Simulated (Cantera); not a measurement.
**Dilute partial oxidation**

An isothermal, constant-pressure homogeneous reactor starts with 2.15 % C2H6, 0.263 % O2, 97.6 % N2, equivalence ratio 29, at 975 K and 9.80 bar.

Model: GRI-Mech 3.0 (53 species, 325 reactions), integrated in Cantera. GRI-Mech 3.0 stops at C3 and has no aromatics, soot or wall deposition, so with more carbon than oxygen in the feed, carbon stays in small species such as C2H2 where larger ones or solid carbon would form. Below about 1000 K GRI-Mech 3.0 lacks low-temperature oxidation paths.

| t (s) | x C2H6 | x O2 | x C2H4 | x C2H2 | x N2O |
|---|---|---|---|---|---|
| 3.00e-5 | 0.0215 | 0.00263 | 3.22e-11 | <1e-12 | <1e-12 |
| 0.000123 | 0.0215 | 0.00263 | 9.32e-10 | <1e-12 | <1e-12 |
| 0.000506 | 0.0215 | 0.00263 | 9.22e-9 | <1e-12 | <1e-12 |
| 0.00208 | 0.0215 | 0.00263 | 4.67e-8 | <1e-12 | <1e-12 |
| 0.00855 | 0.0215 | 0.00263 | 2.19e-7 | <1e-12 | <1e-12 |
| 0.0351 | 0.0215 | 0.00263 | 1.90e-6 | <1e-12 | 1.16e-11 |
| 0.144 | 0.0214 | 0.00262 | 4.39e-5 | 2.42e-10 | 1.44e-10 |
| 0.593 | 0.0192 | 0.00178 | 0.00224 | 6.52e-7 | 2.03e-9 |
| 2.43 | 0.0104 | 4.51e-8 | 0.0102 | 5.09e-5 | 3.22e-9 |
| 10.0 | 0.00706 | <1e-12 | 0.0134 | 0.000105 | 2.94e-9 |
x: mole fraction; the columns are a selection and need not sum to one.

Equilibrium at this temperature and pressure: C2H6 0.000104, O2 <1e-12, C2H4 0.00249, C2H2 0.000273, N2O <1e-12 (gas phase only).
